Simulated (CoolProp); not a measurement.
A single-stage vapour-compression cycle with the fluid: evaporating at 294.15 K (dew point), condensing at 329.15 K (bubble point), superheat 8 K, subcooling 0 K, compressor efficiency 0.65, no pressure losses. The same conditions are run with several fluids, on thermodynamics alone (safety and materials aside).

Computed with CoolProp (reference Helmholtz-energy equation of state of each fluid (R21: Platzer 1990; R22: Kamei 1995; cis-2-butene: Lemmon 2005; propylene: Lemmon 2013; acetone: Lemmon 2006; R410A: Lemmon 2003)). The equations of Platzer and Polt are older, rougher fits. Blends and air are pseudo-pure fits.

Task: Rank R21, R22, cis-2-butene, propylene, acetone, R410A by cooling COP, highest first.

Result: acetone (4.96), R21 (4.84), cis-2-butene (4.77), R22 (4.30), propylene (4.15), R410A (3.73)

```csv
fluid,pressure ratio,discharge temperature (K),refrigerating effect (kJ/kg),volumetric capacity (kJ/m³)
R21,2.95,372.1,200,1360
R22,2.38,363.5,147,5540
cis-2-butene,2.79,351.6,328,1450
propylene,2.23,353.1,258,5390
acetone,3.92,371.9,473,288
R410A,2.37,360.5,137,7510
```
